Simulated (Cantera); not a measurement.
Input: 1 mol CuO, 1.5 mol C, 7.9 mol H₂, equilibrated at 2373.15 K and 4.20 bar.

Method: chemical equilibrium by Gibbs-energy minimisation in Cantera with the NASA 1993 tables (ideal gas, pure condensed phases). Candidate condensed phases: C, C₆H₆, C₇H₈, C₈H₁₈, Cu, CuO, Cu(OH)₂, Cu₂O, H₂O; 113 gas species. Equilibrium is a limit: real reactors are often held back by kinetics, nucleation or transport.

Base state: H₂ 0.859, CO 0.110, Cu 0.0187, H 0.00632, C₂H₂ (acetylene) 0.00529, CH₄ 0.000578, Cu₂ 0.000220, CH₃ 7.87e-5 (mole fractions); condensed: C(graphite) + Cu(l).

Task: What changes in the equilibrium state with this change: 0.068 mol NH₃ added?

Result: 
```
species             before     after
----------------  --------  --------
H₂                   0.859     0.856
CO                   0.110     0.108
Cu                  0.0187    0.0187
N₂                       0   0.00241
HCN                      0   0.00230
HNC                      0  0.000231
H₂O                1.34e-5   1.32e-5
CH₄               0.000578  0.000573
C₂H₄               2.23e-5   2.21e-5
CH₃                7.87e-5   7.82e-5
C(graphite), mol     0.397     0.372
Cu(l), mol           0.826     0.823
```
